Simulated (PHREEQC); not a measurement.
PHREEQC input (ion-association model, wateq4f.dat):

```
SOLUTION 1
  temp 20
  units mol/kgw
  pH 7 charge
  S(6) 0.11
  Cl 0.00019
  Fe(2) 9.5e-05
  Br 4.1e-05
  K 4.1e-05
END
```

Output (species under 1e-10 mol/kgw left out):

```
Initial solution 1.

-----------------------------Solution composition------------------------------

	Elements           Molality       Moles

	Br                4.100e-05   4.100e-05
	Cl                1.900e-04   1.900e-04
	Fe(2)             9.500e-05   9.500e-05
	K                 4.100e-05   4.100e-05
	S(6)              1.100e-01   1.100e-01

----------------------------Description of solution----------------------------

                                       pH  =   0.972      Charge balance
                                       pe  =   4.000
                        Activity of water  =   0.996
                 Ionic strength (mol/kgw)  =   1.539e-01
                       Mass of water (kg)  =   1.000e+00
                 Total alkalinity (eq/kg)  =  -2.200e-01
                       Temperature (°C)  =  20.00
                  Electrical balance (eq)  =  -2.307e-10
 Percent error, 100*(Cat-|An|)/(Cat+|An|)  =  -0.00
                               Iterations  =   8
                                  Total H  = 1.112324e+02
                                  Total O  = 5.594622e+01

----------------------------Distribution of species----------------------------

                                               Log       Log       Log    mole V
   Species          Molality    Activity  Molality  Activity     Gamma  cm³/mol

   H+              1.319e-01   1.067e-01    -0.880    -0.972    -0.092      0.00
   H2O             5.551e+01   9.959e-01     1.744    -0.002     0.000     18.05
Br            4.100e-05
   Br-             4.100e-05   3.116e-05    -4.387    -4.506    -0.119     (0)
Cl            1.900e-04
   Cl-             1.900e-04   1.394e-04    -3.721    -3.856    -0.135     (0)
   FeCl+           4.870e-09   3.688e-09    -8.312    -8.433    -0.121     (0)
Fe(2)         9.500e-05
   Fe+2            5.378e-05   1.917e-05    -4.269    -4.717    -0.448     (0)
   FeSO4           2.122e-05   2.198e-05    -4.673    -4.658     0.015     (0)
   FeHSO4+         2.000e-05   1.520e-05    -4.699    -4.818    -0.119     (0)
   FeCl+           4.870e-09   3.688e-09    -8.312    -8.433    -0.121     (0)
K             4.100e-05
   K+              3.928e-05   2.882e-05    -4.406    -4.540    -0.135     (0)
   KSO4-           1.717e-06   1.311e-06    -5.765    -5.882    -0.117     (0)
S(6)          1.100e-01
   HSO4-           8.812e-02   6.598e-02    -1.055    -1.181    -0.126     (0)
   SO4-2           2.184e-02   7.078e-03    -1.661    -2.150    -0.489     (0)
   FeSO4           2.122e-05   2.198e-05    -4.673    -4.658     0.015     (0)
   FeHSO4+         2.000e-05   1.520e-05    -4.699    -4.818    -0.119     (0)
   KSO4-           1.717e-06   1.311e-06    -5.765    -5.882    -0.117     (0)

------------------------------Saturation indices-------------------------------

  Phase               SI** log IAP   log K(293 K,   1 atm)

  H2(g)            -9.94    -13.07   -3.13  H2
  H2O(g)           -1.64     -0.00    1.64  H2O
  Melanterite      -4.61     -6.88   -2.27  FeSO4:7H2O
  O2(g)           -65.03    -67.88   -2.85  O2

**For a gas, SI = log10(fugacity). Fugacity = pressure * phi / 1 atm.
  For ideal gases, phi = 1.
```

Precipitation was switched off in this run. Rows of some solids may be left out of the saturation table. The pe isn't typed and stays at its default of 4, so the indices of metals, sulfur and redox gases mean little.
